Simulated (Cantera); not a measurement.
Standard-state values (1 bar) from the NASA 1993 polynomials, evaluated with Cantera. Values are per mole of reaction as written; species without (g) are pure solids or liquids, kept so even where they would boil at 1 bar.

SrCl2 + 2 F(g) → Cl2(g) + SrF2, with ΔH° = -547.3 kJ and ΔS° = -127.0 J/K at 300 K.

Task: How far is the shortcut ΔG° ≈ ΔH°(300 K) − T·ΔS°(300 K) from the full temperature-dependent value at 1698, 1773, 1848, 1923, 1998, 2073, 2148 K?

Result: 
```csv
T (K),shortcut (kJ),full (kJ),difference (kJ),difference in log10 K,condensed phases
1698,-331.7,-297.2,-34.5,1.06,"SrCl2(l), SrF2(s)"
1773,-322.2,-285.3,-36.9,1.09,"SrCl2(l), SrF2(l)"
1848,-312.7,-274.2,-38.5,1.09,"SrCl2(l), SrF2(l)"
1923,-303.2,-263.1,-40.1,1.09,"SrCl2(l), SrF2(l)"
1998,-293.6,-251.9,-41.7,1.09,"SrCl2(l), SrF2(l)"
2073,-284.1,-240.7,-43.4,1.09,"SrCl2(l), SrF2(l)"
2148,-274.6,-229.6,-45.0,1.10,"SrCl2(l), SrF2(l)"
```
The shortcut ignores heat capacities and the phase changes listed.
